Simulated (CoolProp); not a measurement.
The fluid at 142.69 K and 1.12 MPa is throttled through a valve to 0.458 MPa with no heat exchange. The same conditions are run with several fluids, on thermodynamics alone (safety and materials aside).

The numbers come from the reference Helmholtz-energy equation of state of each fluid (CHF3 (R23): Penoncello 2003; isohexane: Lemmon 2006; methane: Setzmann 1991; R124: de Vries 1995; cis-2-butene: Lemmon 2005) in CoolProp.

| fluid | temperature change (K) | final phase | final density (kg/m³) |
|---|---|---|---|
| CHF3 (R23) | +0.2 | liquid | 1620 |
| isohexane | +0.4 | liquid | [?] |
| methane | [?] | two-phase, vapour fraction 0.074 | 80.4 |
| R124 | +0.3 | liquid | 1790 |
| cis-2-butene | +0.3 | liquid | [?] |

Problem. What belongs in the gaps?

Solution. 
- isohexane, final density (kg/m³): 785
- methane, temperature change (K): -8.9
- cis-2-butene, final density (kg/m³): 781
